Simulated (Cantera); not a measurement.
Input: 1 mol Cu, 6.2 mol NH3, 0.76 mol CO, at 10.0 Pa.

Equilibrium computed with Cantera from the NASA thermochemical tables; the gas is ideal and each condensed phase is pure. Candidate condensed phases: C, C6H6, C7H8, C8H18, Cu, CuO, Cu(OH)2, Cu2O, H2O; 139 gas species. Rates play no part.

Problem. Which condensed phases are stable at each of these points (T (K)): 800, 950, 1100, 1250, 1400, 1550, 1700, 1850, 2000?

Solution. 
```json
[
 {"T (K)": "800", "condensed phases": "C(graphite) + Cu(s)", "Cu condensed (%)": "100.0"},
 {"T (K)": "950", "condensed phases": "Cu(s)", "Cu condensed (%)": "100.0"},
 {"T (K)": "1100", "condensed phases": "Cu(s)", "Cu condensed (%)": "100.0"},
 {"T (K)": "1250", "condensed phases": "Cu(s)", "Cu condensed (%)": "99.4"},
 {"T (K)": "1400", "condensed phases": "Cu(l)", "Cu condensed (%)": "82.0"},
 {"T (K)": "1550", "condensed phases": "gas only", "Cu condensed (%)": "0.0"},
 {"T (K)": "1700", "condensed phases": "gas only", "Cu condensed (%)": "0.0"},
 {"T (K)": "1850", "condensed phases": "gas only", "Cu condensed (%)": "0.0"},
 {"T (K)": "2000", "condensed phases": "gas only", "Cu condensed (%)": "0.0"}
]
```

At 800 K the condensed part is C(graphite) + Cu(s). From 950 K to 1250 K the condensed part is Cu(s). At 1400 K the condensed part is Cu(l). From 1550 K to 2000 K nothing is condensed.
